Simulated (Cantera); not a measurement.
A closed system holds: 1 mol SiC, 0.21 mol CO2, 5.7 mol N2, held at 41.0 Pa.

Equilibrium computed with Cantera from the NASA thermochemical tables; the gas is ideal and each condensed phase is pure. Candidate condensed phases: C, Si, SiC, SiO2, Si2N2O, Si3N4; 34 gas species. N2 is the only nitrogen source here; it is nearly inert below about 1500 K, so the nitride shown seldom forms there in practice. Mutual solubility and eutectic melting of coexisting phases are not modelled. The numbers say what is thermodynamically allowed, not how fast it happens.

Question: What share of the Si ends up in condensed phases as a function of T (°C), at 627, 727, 827, 927, 1027, 1127, 1227, 1327, 1427, 1527, 1627, 1727, 1827, 1927?

Answer: 
```tsv
T (°C)	Si condensed (%)	as
627	100.0	Si2N2O(s) + Si3N4(s)
727	100.0	Si2N2O(s) + Si3N4(s)
827	100.0	Si2N2O(s) + Si3N4(s)
927	100.0	SiC(s) + Si2N2O(s)
1027	100.0	SiC(s) + Si2N2O(s)
1127	99.8	SiC(s) + Si2N2O(s)
1227	96.9	SiC(s) + Si2N2O(s)
1327	89.5	SiC(s)
1427	89.4	SiC(s)
1527	89.0	SiC(s)
1627	87.3	SiC(s)
1727	82.7	SiC(s)
1827	77.2	SiC(s)
1927	18.2	SiC(s)
```
